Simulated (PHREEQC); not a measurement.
PHREEQC input (ion-association model, phreeqc.dat):

```
SOLUTION 1
  temp 25
  units mmol/kgw
  pH 7 charge
  Cl 0.38
  Na 0.38
END
USE solution 1
INCREMENTAL_REACTIONS true
KINETICS 1
  Pyrite
    -m0 0.036
    -parms 0.6 0.67 0.5 -0.11
  -steps 62500 62500 62500 62500 62500 62500 62500 62500 62500 62500 62500 62500 62500 62500 62500 62500
  -cvode true
EQUILIBRIUM_PHASES 1
  O2(g) -0.68 10
SELECTED_OUTPUT 1
  -reset false
  -pH true
  -pe true
  -ionic_strength true
  -water true
  -kinetic_reactants Pyrite
  -totals Cl Fe Na S Fe(2) Fe(3) S(-2) S(6)
  -molalities H+ Na+ Fe+2 Cl- SO4-2 OH- O2 HSO4- S-2 HS-
    H2S NaOH NaSO4- FeOH+ Fe(OH)3- FeCl+ FeSO4 FeHSO4+ Fe(HS)2 Fe(HS)3-
    Fe+3 FeOH+2 Fe(OH)2+ Fe(OH)3 Fe(OH)4- Fe(OH)2 Fe2(OH)2+4 Fe3(OH)4+5 FeCl+2 FeCl2+
    FeCl3 FeSO4+ FeHSO4+2 Fe(SO4)2-
  -saturation_indices Pyrite Fe(OH)3(a) Halite
PRINT
  -reset false
END
```

Selected output (columns that matter, 12 of 16 rows; time (s) added in front):

```
time (s)	pH	mu	Fe	S	m_H+	m_Na+	m_SO4-2	m_OH-	m_FeOH+2	si_Pyrite	si_Fe(OH)3(a)	si_Halite	k_Pyrite	dk_Pyrite
62500	4.9715	0.00040209	3.6683e-06	7.3365e-06	1.0918e-05	0.00037999	7.3167e-06	9.6991e-10	1.2106e-07	-235.66	0.2854	-8.4304	0.035996	-3.6683e-06
125000	4.7043	0.00042153	6.8692e-06	1.3738e-05	2.0211e-05	0.00037998	1.369e-05	5.2452e-10	4.1059e-07	-234.06	0.2805	-8.4308	0.035993	-3.2009e-06
250000	4.4404	0.00045823	1.2853e-05	2.5706e-05	3.7144e-05	0.00037996	2.5576e-05	2.8594e-10	1.3496e-06	-232.48	0.2678	-8.4317	0.035987	-2.9427e-06
312500	4.3564	0.00047599	1.5725e-05	3.145e-05	4.5089e-05	0.00037995	3.1268e-05	2.3576e-10	1.9622e-06	-231.97	0.2615	-8.4321	0.035984	-2.8721e-06
375000	4.2882	0.00049349	1.8542e-05	3.7085e-05	5.2778e-05	0.00037994	3.6843e-05	2.0159e-10	2.6535e-06	-231.57	0.2554	-8.4325	0.035981	-2.8175e-06
500000	4.1814	0.00052791	2.4051e-05	4.8102e-05	6.7533e-05	0.00037992	4.7719e-05	1.578e-10	4.2372e-06	-230.93	0.2438	-8.4332	0.035976	-2.7356e-06
562500	4.1381	0.00054489	2.6755e-05	5.3509e-05	7.4649e-05	0.00037991	5.3044e-05	1.4287e-10	5.1156e-06	-230.67	0.2382	-8.4336	0.035973	-2.7035e-06
687500	4.0648	0.00057847	3.2081e-05	6.4161e-05	8.8444e-05	0.00037989	6.3508e-05	1.2077e-10	7.0177e-06	-230.23	0.2275	-8.4343	0.035968	-2.6505e-06
750000	4.0332	0.0005951	3.4709e-05	6.9417e-05	9.5147e-05	0.00037988	6.8659e-05	1.1234e-10	8.0325e-06	-230.05	0.2224	-8.4346	0.035965	-2.6282e-06
812500	4.0043	0.00061164	3.7317e-05	7.4633e-05	0.00010174	0.00037988	7.3762e-05	1.0514e-10	9.0848e-06	-229.87	0.2174	-8.435	0.035963	-2.6079e-06
937500	3.9529	0.00064446	4.2479e-05	8.4957e-05	0.00011459	0.00037986	8.3834e-05	9.3476e-11	1.1289e-05	-229.57	0.2077	-8.4356	0.035958	-2.5725e-06
1e+06	3.9298	0.00066075	4.5035e-05	9.0071e-05	0.00012088	0.00037985	8.8809e-05	8.8676e-11	1.2435e-05	-229.43	0.203	-8.4359	0.035955	-2.5568e-06
```

Along this series the solution becomes supersaturated in solids that the run did not let form, among them Fe(OH)3(a). Complexes and solids missing from the database can't appear.
